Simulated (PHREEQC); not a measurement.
Model water analysis in mmol/kgw, 15 °C, pH 5.99, pe 8.2: Na 0.0602; K 0.00834; Ca 0.0171; Mg 0.00335; Cl 0.00719; S(6) 0.00631; Alkalinity (meq/kgw) 0.0854; Pb 0.00279; Si 0.00145; O(0) (counted as O atoms) 4.29e-05.

Valence states are taken as typed.

All values are PHREEQC results (ion-association model, wateq4f.dat), not measurements.

Problem. Give the saturation index SI = log(IAP/K) of Cerrusite (PbCO3), Quartz (SiO2), Anglesite (PbSO4), Pb(OH)2 (Pb(OH)2), before anything precipitates. Which could form?

Solution. Cerrusite -0.89; Quartz -1.71; Anglesite -3.01; Pb(OH)2 -2.16. All of them are undersaturated. (pH 5.99.)
